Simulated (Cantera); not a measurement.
Source: NASA polynomial tables (part measured, part estimated), evaluated in Cantera. Values are per mole of reaction as written; species without (g) are pure solids or liquids, kept so even where they would boil at 1 bar.

2 KCl + 4 H2(g) + N2(g) → 2 K + 2 NH4Cl

```csv
T (K),ΔH° (kJ),ΔS° (J/K),ΔG° (kJ),log10 K,condensed phases
300,244.2,-560.2,412.3,-71.79,"KCl(s), K(s), NH4Cl(s)"
373,[?],[?],[?],[?],"KCl(s), K(l), NH4Cl(s)"
473,258.1,-526.1,507.0,-55.99,"KCl(s), K(l), NH4Cl(s)"
573,[?],[?],[?],[?],"KCl(s), K(l), NH4Cl(s)"
673,258.0,-526.8,612.5,-47.54,"KCl(s), K(l), NH4Cl(s)"
773,[?],[?],[?],[?],"KCl(s), K(l), NH4Cl(s)"
```

Fill in the missing entries.


- 373, ΔH° (kJ): 248.8
- 373, ΔS° (J/K): -546.8
- 373, ΔG° (kJ): 452.8
- 373, log10 K: -63.40
- 573, ΔH° (kJ): 257.2
- 573, ΔS° (J/K): -528.0
- 573, ΔG° (kJ): 559.7
- 573, log10 K: -51.02
- 773, ΔH° (kJ): 260.5
- 773, ΔS° (J/K): -523.3
- 773, ΔG° (kJ): 665.0
- 773, log10 K: -44.93
